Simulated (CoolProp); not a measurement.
The fluid at 346.59 K and 10.7 MPa flows at 6.2 m/s in a round tube of 1 mm bore and 45 µm roughness, fully developed (64/Re and Nu = 3.66 if laminar; Colebrook and Gnielinski if turbulent). The same conditions are run with several fluids, on thermodynamics alone (safety and materials aside).

Model: reference Helmholtz-energy equation of state of each fluid (toluene: Lemmon 2006; n-pentane: Thol 2019; n-nonane: Lemmon 2006; R1234ze(E): Thol 2016; o-xylene: Zhou 2012), in CoolProp.

**Question.** Rank toluene, n-pentane, n-nonane, R1234ze(E), o-xylene by Reynolds number, highest first.

**Answer.** R1234ze(E) (48000), n-pentane (27400), toluene (14000), o-xylene (10900), n-nonane (9810)

```csv
fluid,Darcy friction factor,pressure drop (Pa/m),heat-transfer coefficient (W/(m² K)),mass flow (kg/h)
toluene,0.0699,1110000,21600,14.5
n-pentane,0.0691,782000,31700,10.3
n-nonane,0.0706,932000,16600,12.0
R1234ze(E),0.0687,1400000,35800,18.7
o-xylene,0.0704,1140000,18300,14.8
```

Transport values come from each fluid's own correlations; those of n-pentane, R1234ze(E) are estimates that may be off by 10 % or more.
